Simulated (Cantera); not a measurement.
Input (Python, Cantera) and output of one run.

```python
import numpy as np
import cantera as ct

gas_names = """
    O2 H2O
""".split()
cond_names = """
    Cu(cr) CuO(s) CuO2H2(s) Cu2O(s)
""".split()


# ... load() reads the species with a 1 bar reference pressure and builds the phases ...
species = {s.name: s for s in load("nasa_gas.yaml", gas_names) + load("nasa_condensed.yaml", cond_names)}
T = 975
g = {n: (s.thermo.h(T) - T * s.thermo.s(T)) / (ct.gas_constant * T * np.log(10)) for n, s in species.items()}
valid = cond_names  # the entries whose range holds T


def stable(la, lb):
    # potentials (over RT ln 10) of the two non-metals from log10 p(O2) and log10 p(H2O) in bar
    mu = {}
    mu["O"] = (g["O2"] + la) / 2
    mu["H"] = (g["H2O"] + lb - 1 * mu["O"]) / 2
    cost = {}
    for n in valid:
        c = species[n].composition
        cost[n] = (g[n] - sum(c.get(e, 0) * m for e, m in mu.items())) / c["Cu"]
    return min(cost, key=cost.get)


results = []
for lb in [0, -1.2, -2.4, -3.6, -4.9, -6.1, -7.3, -8.5, -9.7, -10.9, -12.1, -13.4, -14.6, -15.8, -17]:
    row = [stable(la, lb) for la in [-30, -28.5, -27, -25.6, -24.1, -22.6, -21.1, -19.7, -18.2, -16.7, -15.2, -13.8, -12.3, -10.8, -9.3, -7.9, -6.4, -4.9, -3.4, -2, -0.5, 1]]
    results.append(row)
    print(f"{lb:6.1f}  " + " ".join(f"{valid.index(n):x}" for n in row))
print("key: " + ", ".join(f"{i:x} {n}" for i, n in enumerate(valid)))
```

It prints:

```
   0.0  0 0 0 0 0 0 0 0 0 0 0 0 0 0 3 3 3 3 1 1 1 1
  -1.2  0 0 0 0 0 0 0 0 0 0 0 0 0 0 3 3 3 3 1 1 1 1
  -2.4  0 0 0 0 0 0 0 0 0 0 0 0 0 0 3 3 3 3 1 1 1 1
  -3.6  0 0 0 0 0 0 0 0 0 0 0 0 0 0 3 3 3 3 1 1 1 1
  -4.9  0 0 0 0 0 0 0 0 0 0 0 0 0 0 3 3 3 3 1 1 1 1
  -6.1  0 0 0 0 0 0 0 0 0 0 0 0 0 0 3 3 3 3 1 1 1 1
  -7.3  0 0 0 0 0 0 0 0 0 0 0 0 0 0 3 3 3 3 1 1 1 1
  -8.5  0 0 0 0 0 0 0 0 0 0 0 0 0 0 3 3 3 3 1 1 1 1
  -9.7  0 0 0 0 0 0 0 0 0 0 0 0 0 0 3 3 3 3 1 1 1 1
 -10.9  0 0 0 0 0 0 0 0 0 0 0 0 0 0 3 3 3 3 1 1 1 1
 -12.1  0 0 0 0 0 0 0 0 0 0 0 0 0 0 3 3 3 3 1 1 1 1
 -13.4  0 0 0 0 0 0 0 0 0 0 0 0 0 0 3 3 3 3 1 1 1 1
 -14.6  0 0 0 0 0 0 0 0 0 0 0 0 0 0 3 3 3 3 1 1 1 1
 -15.8  0 0 0 0 0 0 0 0 0 0 0 0 0 0 3 3 3 3 1 1 1 1
 -17.0  0 0 0 0 0 0 0 0 0 0 0 0 0 0 3 3 3 3 1 1 1 1
key: 0 Cu(cr), 1 CuO(s), 2 CuO2H2(s), 3 Cu2O(s)
```

Cantera with NASA thermochemical tables; ideal gases at 1 bar, condensed phases pure. Part of the grid cannot be reached: there another gas would pass 10 bar, or a non-metal would condense.
